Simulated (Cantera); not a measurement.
Cantera with NASA thermochemical tables; ideal gases at 1 bar, condensed phases pure. Values are per mole of reaction as written; species without (g) are pure solids or liquids, kept so even where they would boil at 1 bar.

Question: Between 300 and 1823 K, where is each reaction favourable under standard conditions?
- 8 H(g) + 2 SiC = 2 SiH2(g) + C2H4(g)
- Si + 2 H(g) = SiH2(g)

Answer: 
- 8 H(g) + 2 SiC = 2 SiH2(g) + C2H4(g): ΔG° is -959 kJ at 300 K and -331 kJ at 1823 K; it stays negative (K > 1). ΔH° is -1149 kJ and ΔS° -449 J/K at 1823 K.
- Si + 2 H(g) = SiH2(g): ΔG° is -178 kJ at 300 K and -79 kJ at 1823 K; it stays negative (K > 1). ΔH° is -263 kJ and ΔS° -101 J/K at 1823 K.
